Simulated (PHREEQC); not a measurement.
Part of a PHREEQC output (ion-association model, wateq4f.dat) (species under 1e-09 mol/kgw left out):

```
Initial solution 1.

-----------------------------Solution composition------------------------------

	Elements           Molality       Moles

	Cs                2.100e-03   2.100e-03
	K                 3.600e-03   3.600e-03
	P                 1.200e-03   1.200e-03
	Si                1.500e-03   1.500e-03

----------------------------Description of solution----------------------------

                                       pH  =  11.196      Charge balance
                                       pe  =   4.000
                        Activity of water  =   1.000
                 Ionic strength (mol/kgw)  =   7.144e-03
                       Mass of water (kg)  =   1.000e+00
                 Total alkalinity (eq/kg)  =   4.500e-03
                       Temperature (°C)  =  25.00
                  Electrical balance (eq)  =   4.879e-18
 Percent error, 100*(Cat-|An|)/(Cat+|An|)  =   0.00
                               Iterations  =   9
                                  Total H  = 1.110198e+02
                                  Total O  = 5.551874e+01

----------------------------Distribution of species----------------------------

                                               Log       Log       Log    mole V
   Species          Molality    Activity  Molality  Activity     Gamma  cm³/mol

   OH-             1.719e-03   1.570e-03    -2.765    -2.804    -0.039     (0)
   H2O             5.551e+01   9.998e-01     1.744    -0.000     0.000     18.07
Cs            2.100e-03
   Cs+             2.100e-03   1.921e-03    -2.678    -2.716    -0.039     (0)
K             3.600e-03
   K+              3.595e-03   3.285e-03    -2.444    -2.484    -0.039     (0)
   KHPO4-          5.305e-06   4.866e-06    -5.275    -5.313    -0.037     (0)
P             1.200e-03
   HPO4-2          1.077e-03   7.599e-04    -2.968    -3.119    -0.151     (0)
   PO4-3           1.178e-04   5.374e-05    -3.929    -4.270    -0.341     (0)
   KHPO4-          5.305e-06   4.866e-06    -5.275    -5.313    -0.037     (0)
   H2PO4-          8.505e-08   7.801e-08    -7.070    -7.108    -0.037     (0)
Si            1.500e-03
   H3SiO4-         1.424e-03   1.302e-03    -2.846    -2.885    -0.039     (0)
   H4SiO4          5.621e-05   5.630e-05    -4.250    -4.249     0.001     (0)
   H2SiO4-2        1.963e-05   1.390e-05    -4.707    -4.857    -0.150     (0)

------------------------------Saturation indices-------------------------------

  Phase               SI** log IAP   log K(298 K,   1 atm)

  Chalcedony       -0.70     -4.25   -3.55  SiO2
  Cristobalite     -0.66     -4.25   -3.59  SiO2
  H2(g)           -30.39    -33.54   -3.15  H2
  H2O(g)           -1.51     -0.00    1.51  H2O
  O2(g)           -22.41    -25.30   -2.89  O2
  Quartz           -0.27     -4.25   -3.98  SiO2
  Silicagel        -1.23     -4.25   -3.02  SiO2
  SiO2(a)          -1.54     -4.25   -2.71  SiO2

**For a gas, SI = log10(fugacity). Fugacity = pressure * phi / 1 atm.
  For ideal gases, phi = 1.
```

Q: What share of the Si does its main species hold, and what mean charge does dissolved Si carry?

A: H3SiO4- holds 95 % of the Si; over all its species the charge per Si is -0.98.

No solid was allowed to form. H3PO4, which wateq4f.dat lacks, is added to it with the constant of phreeqc.dat. Rows of some solids may be left out of the saturation table. The pe isn't typed and stays at its default of 4, so the indices of metals, sulfur and redox gases mean little.
